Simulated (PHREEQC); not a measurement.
A made-up water analysis in mg/kgw, 5 °C, pH 3.01:

| constituent | mg/kgw |
|---|---|
| Na | 1260 |
| K | 81.3 |
| Ca | 352 |
| Mg | 55 |
| Cl | 219 |
| S(6) as SO4 | 3660 |
| Ba | 2.75 |

Valence states are taken as typed.

The numbers come from PHREEQC with the Pitzer model, pitzer.dat.

| Property | Value |
|---|---|
| ionic strength | 0.129 mol/kgw |
| specific conductance | 4750 µS/cm |
| density | 1.005 g/cm³ |
| osmotic coefficient | 0.808 |
| total alkalinity | -2.09 meq/kg |
| charge-balance error | -0.8 % |

```tsv
species	molality	activity	log γ
Na+	0.0548	0.0416	-0.119
SO4-2	0.0373	0.0107	-0.543
Ca+2	0.00878	0.00207	-0.628
Cl-	0.00618	0.00464	-0.125
Mg+2	0.00226	0.000634	-0.552
K+	0.00208	0.00155	-0.127
H+	0.00132	0.000977	-0.131
HSO4-	0.000763	0.000583	-0.117
Ba+2	2.00e-5	5.66e-6	-0.549
```

This is a speciation only: nothing precipitates in the calculation. Examples of supersaturated solids here: Barite. Others may be too. Away from 25 °C the constants follow the database's enthalpies or fits; those with neither stay at their 25 °C values.
